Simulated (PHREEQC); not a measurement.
A made-up water analysis in mg/L, 25 °C, pH 7.32, pe 1.4: Na 40.8; K 19.4; Ca 1.27; Mg 0.968; Cl 38.7; S(6) as SO4 41.1; Alkalinity as HCO3 29.1; Li 0.474; Ba 2.75.

Valence states are taken as typed.

The numbers come from PHREEQC with the ion-association model, phreeqc.dat.

The ionic strength comes out as 0.00296 mol/kgw. What activity coefficients do KSO4-, Na+, Ca+2, Cl-, SO4-2 get?

KSO4- 0.94, Na+ 0.94, Ca+2 0.79, Cl- 0.94, SO4-2 0.79.

No solid was allowed to form. The solution is supersaturated, for example in Barite, so a real one may precipitate; this is no full list.
